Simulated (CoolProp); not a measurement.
The fluid at 298.15 K and 0.00531 MPa is compressed adiabatically to 0.0304 MPa with isentropic efficiency 1. The same conditions are run with several fluids, on thermodynamics alone (safety and materials aside).

Model: reference Helmholtz-energy equation of state of each fluid (benzene: Thol 2012; sulfur hexafluoride: Guder 2009; neopentane: Lemmon 2006; R115: Lemmon 2016; R1123: Akasaka 2020), in CoolProp.

Q: Rank benzene, sulfur hexafluoride, neopentane, R115, R1123 by work (kJ/kg), highest first.

A: neopentane (63.3), benzene (59.9), R1123 (58.4), sulfur hexafluoride (31.8), R115 (29.8)

```csv
fluid,final temperature (K),final density (kg/m³)
benzene,351.0,0.822
sulfur hexafluoride,343.8,1.56
neopentane,334.4,0.795
R115,338.7,1.67
R1123,363.5,0.827
```
